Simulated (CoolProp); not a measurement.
A single-stage vapour-compression cycle with the fluid: evaporating at 290.15 K (dew point), condensing at 337.15 K (bubble point), superheat 5 K, subcooling 0 K, compressor efficiency 0.8, no pressure losses. The same conditions are run with several fluids, on thermodynamics alone (safety and materials aside).

Values from CoolProp's reference Helmholtz-energy equation of state of each fluid (R134a: Tillner-Roth 1994; R142b: Lemmon 2006; 1-butene: Lemmon 2005; R1234ze(Z): Akasaka 2019; n-perfluoropentane: Gao 2022; diethyl ether: Thol 2014).

```json
[
 {"fluid": "R134a", "cooling COP": "3.55", "pressure ratio": "3.55", "discharge temperature (K)": "351.3", "refrigerating effect (kJ/kg)": "119", "volumetric capacity (kJ/m³)": "2930"},
 {"fluid": "R142b", "cooling COP": "3.91", "pressure ratio": "3.68", "discharge temperature (K)": "349.7", "refrigerating effect (kJ/kg)": "148", "volumetric capacity (kJ/m³)": "1710"},
 {"fluid": "1-butene", "cooling COP": "3.94", "pressure ratio": "3.62", "discharge temperature (K)": "347.0", "refrigerating effect (kJ/kg)": "264", "volumetric capacity (kJ/m³)": "1500"},
 {"fluid": "R1234ze(Z)", "cooling COP": "4.00", "pressure ratio": "4.31", "discharge temperature (K)": "348.8", "refrigerating effect (kJ/kg)": "153", "volumetric capacity (kJ/m³)": "1010"},
 {"fluid": "n-perfluoropentane", "cooling COP": "3.11", "pressure ratio": "4.91", "discharge temperature (K)": "337.1", "refrigerating effect (kJ/kg)": "47.4", "volumetric capacity (kJ/m³)": "365"},
 {"fluid": "diethyl ether", "cooling COP": "4.02", "pressure ratio": "4.99", "discharge temperature (K)": "339.8", "refrigerating effect (kJ/kg)": "269", "volumetric capacity (kJ/m³)": "435"}
]
```

The compression ends wet for: n-perfluoropentane.
